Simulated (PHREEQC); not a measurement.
Dissolve 14 mmol/kgw FeCl3, 0.069 mmol/kgw ZnCl2, 1.6 mmol/kgw NaHCO3 and 0.17 mmol/kgw Na2SO4 at 20 °C. Closed to the air; pH follows from the charge balance.

Model: ion-association model, phreeqc.dat, run in PHREEQC.

| quantity | before | after |
|---|---|---|
| pH | 2.35 | 7.83 |
| ionic strength (mol/kgw) | 0.0714 | 0.0437 |
| Cl- (mol/kgw) | 0.0397 | 0.0281 |
| SO4-2 (mol/kgw) | 2.52e-5 | 6.61e-5 |
| HSO4- (mol/kgw) | 5.09e-6 | 4.91e-11 |
| NaSO4- (mol/kgw) | 9.87e-8 | 2.99e-7 |
| SI of Halite (NaCl) | -5.87 | -5.99 |

**Question.** Name the change that produced these shifts.
A) 0.0009 mol/kgw KCl added
B) temperature from 20 to 75 °C
C) NaHCO3 replaced by NaOH at the same molality
D) 0.0097 mol/kgw Li2SO4 added
E) FeCl3 replaced by BaCl2 at the same molality

**Answer.** E, FeCl3 replaced by BaCl2 at the same molality

This is a speciation only: nothing precipitates in the calculation. Some of these states are supersaturated (in Hematite (slow to form), Goethite (slow to form), Barite, for instance). The database's zinc carbonate complexes are estimates, stronger than later reviews accept.
